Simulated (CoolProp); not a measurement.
A simple Rankine cycle with acetone: condensing at 299.15 K, boiler at 1.11 MPa, turbine inlet 426.9 K, turbine efficiency 0.7, pump efficiency 0.7, no recuperator. Each further row changes one setting.

Values from CoolProp's reference Helmholtz-energy equation of state, Lemmon 2006. It is a short technical equation, of lower accuracy than the large ones.

| case | thermal efficiency (%) | net work (kJ/kg) | heat in (kJ/kg) | turbine exit temperature (K) | volume ratio over the turbine |
|---|---|---|---|---|---|
| as stated | 16.5 | 111 | 674 | 320.3 | 32.3 |
| turbine inlet 446.9 K | 16.9 | 121 | 718 | 344.1 | 31.6 |
| condensing temperature 291.15 K | 17.5 | 121 | 691 | 312.3 | 45.0 |
| boiler pressure 0.777 MPa | 15.4 | 107 | 693 | 336.6 | 21.8 |
| turbine efficiency 0.6 | 14.1 | 95.3 | 674 | 331.7 | 33.5 |
